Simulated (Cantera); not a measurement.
Charge: 1 mol CuO, 3.8 mol CO, 5.9 mol N₂, 0.43 mol C, equilibrated at 1975 K and 750 Torr.

These are equilibrium values from Cantera (NASA tables, ideal gas, pure condensed phases), not measurements of a reactor. Candidate condensed phases: C, Cu, CuO, Cu₂O; 27 gas species. Rates play no part.

Base state: N₂ 0.580, CO 0.360, CO₂ 0.0561, Cu 0.00340, Cu₂ 1.29e-5 (mole fractions); condensed: Cu(l).

Problem. What changes in the equilibrium state with this change: temperature from 1975 K to 2598.15 K?

Solution. 
```
species      before     after
----------  -------  --------
N₂            0.580     0.530
CO            0.360     0.330
Cu          0.00340    0.0888
CO₂          0.0561    0.0503
O₂          2.78e-8   8.60e-5
O           9.18e-8  0.000214
CuO         6.21e-8   5.58e-5
Cu(l), mol    0.965         0
```
